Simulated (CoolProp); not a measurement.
A simple Rankine cycle with 1-butene: condensing at 313.15 K, boiler at 1.6 MPa, turbine inlet 372.4 K, turbine efficiency 0.6, pump efficiency 0.7, no recuperator. Each further row changes one setting.

The numbers come from the reference Helmholtz-energy equation of state, Lemmon 2005 in CoolProp. It is a short technical equation, of lower accuracy than the large ones.

```tsv
case	thermal efficiency (%)	net work (kJ/kg)	heat in (kJ/kg)	turbine exit temperature (K)	volume ratio over the turbine
as stated	7.1	29.2	411	334.8	3.86
turbine inlet 392.4 K	7.1	32.6	457	357.9	3.73
condensing temperature 305.15 K	8.1	34.7	430	329.7	4.84
boiler pressure 1.12 MPa	5.4	23.2	430	348.7	2.53
turbine efficiency 0.5	5.8	23.8	411	337.7	3.91
```
